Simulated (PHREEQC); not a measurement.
Solution (25 °C): 0.036 mol HF, 0.0056 mol NH4HF2 and 0.046 mol H2SiF6 per kg of water. Closed to the air; pH follows from the charge balance.

The numbers come from PHREEQC with the ion-association model, phreeqc.dat.

**Question.** Give the saturation index SI = log(IAP/K) of SiO2(a) (SiO2), Chalcedony (SiO2), Quartz (SiO2), before anything precipitates. Which could form?

**Answer.** SiO2(a) -4.60; Chalcedony -3.77; Quartz -3.34. All of them are undersaturated. (pH 1.15.)

SiF6-2 is the database's only silicon fluoride.
